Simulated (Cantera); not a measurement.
Cantera with NASA thermochemical tables; ideal gases at 1 bar, condensed phases pure. Values are per mole of reaction as written; species without (g) are pure solids or liquids, kept so even where they would boil at 1 bar.

O3(g) + 2 NH3(g) + 2 Cr = 3 H2O(g) + 2 CrN, with ΔH° = -1009.9 kJ and ΔS° = -30.6 J/K at 300 K.

**Question.** How far is the shortcut ΔG° ≈ ΔH°(300 K) − T·ΔS°(300 K) from the full temperature-dependent value at 623, 823, 1023, 1223, 1423, 1623 K?

**Answer.** 
| T (K) | shortcut (kJ) | full (kJ) | difference (kJ) | difference in log10 K |
|---|---|---|---|---|
| 623 | -990.8 | -995.1 | 4.2 | -0.35 |
| 823 | -984.7 | -993.1 | 8.4 | -0.53 |
| 1023 | -978.6 | -991.4 | 12.8 | -0.65 |
| 1223 | -972.5 | -989.6 | 17.1 | -0.73 |
| 1423 | -966.4 | -987.6 | 21.2 | -0.78 |
| 1623 | -960.3 | -985.1 | 24.9 | -0.80 |
The shortcut ignores the heat-capacity change of the reaction.
